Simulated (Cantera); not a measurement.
Standard-state values (1 bar) from the NASA 1993 polynomials, evaluated with Cantera. Values are per mole of reaction as written; species without (g) are pure solids or liquids, kept so even where they would boil at 1 bar. VO: taken at fixed stoichiometry.

2 VO2(g) + N(g) → 2 VO + NO2(g)

```tsv
T (K)	ΔH° (kJ)	ΔS° (J/K)	ΔG° (kJ)	log10 K	condensed phases
300	-836.7	-365.4	-727.1	126.60	VO(s)
2125	-641.0	-235.9	-139.7	3.43	VO(l)
2150	-639.8	-235.3	-133.8	3.25	VO(l)
2175	-638.6	-234.8	-127.9	3.07	VO(l)
2200	[?]	[?]	[?]	[?]	VO(l)
2225	[?]	[?]	[?]	[?]	VO(l)
2250	-635.0	-233.1	-110.4	2.56	VO(l)
2275	-633.8	-232.6	-104.6	2.40	VO(l)
2300	-632.5	-232.1	-98.8	2.24	VO(l)
2325	-631.3	-231.6	-93.0	2.09	VO(l)
2350	-630.1	-231.0	-87.2	1.94	VO(l)
2375	-628.9	-230.5	-81.4	1.79	VO(l)
```

Q: Some entries are withheld; supply them.

A: 
- 2200, ΔH° (kJ): -637.4
- 2200, ΔS° (J/K): -234.2
- 2200, ΔG° (kJ): -122.1
- 2200, log10 K: 2.90
- 2225, ΔH° (kJ): -636.2
- 2225, ΔS° (J/K): -233.7
- 2225, ΔG° (kJ): -116.2
- 2225, log10 K: 2.73
